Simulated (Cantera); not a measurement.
**Reactions in the system H-O-V**

Source: NASA polynomial tables (part measured, part estimated), evaluated in Cantera. Values are per mole of reaction as written; species without (g) are pure solids or liquids, kept so even where they would boil at 1 bar. VO: taken at fixed stoichiometry.

2 VO + 3 H₂O(g) → V₂O₅ + 3 H₂(g)

| T (K) | ΔH° (kJ) | ΔS° (J/K) | ΔG° (kJ) | log10 K | condensed phases |
|---|---|---|---|---|---|
| 300 | 38.5 | -121.8 | 75.0 | -13.06 | VO(s), V₂O₅(s) |
| 1400 | 138.8 | -0.8 | 139.9 | -5.22 | VO(s), V₂O₅(l) |
| 1425 | 139.1 | -0.6 | 139.9 | -5.13 | VO(s), V₂O₅(l) |
| 1450 | 139.4 | -0.3 | 139.9 | -5.04 | VO(s), V₂O₅(l) |
| 1475 | 139.7 | -0.2 | 139.9 | -4.96 | VO(s), V₂O₅(l) |
| 1500 | 139.9 | 0.0 | 139.9 | -4.87 | VO(s), V₂O₅(l) |
| 1525 | 140.2 | 0.1 | 139.9 | -4.79 | VO(s), V₂O₅(l) |
